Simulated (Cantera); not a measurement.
Source: NASA polynomial tables (part measured, part estimated), evaluated in Cantera. Values are per mole of reaction as written; species without (g) are pure solids or liquids, kept so even where they would boil at 1 bar.

**Question.** Between 1473 and 1848 K, where is each reaction favourable under standard conditions?
- F₂(g) + 2 CsCl ⇌ 2 CsF + 2 Cl(g)
- F(g) + CsCl ⇌ CsF + Cl(g)

**Answer.** 
- F₂(g) + 2 CsCl ⇌ 2 CsF + 2 Cl(g): ΔG° is -134 kJ at 1473 K and -175 kJ at 1848 K; it stays negative (K > 1). ΔH° is 25 kJ and ΔS° 108 J/K at 1848 K.
- F(g) + CsCl ⇌ CsF + Cl(g): ΔG° is -56 kJ at 1473 K and -53 kJ at 1848 K; it stays negative (K > 1). ΔH° is -72 kJ and ΔS° -10 J/K at 1848 K.
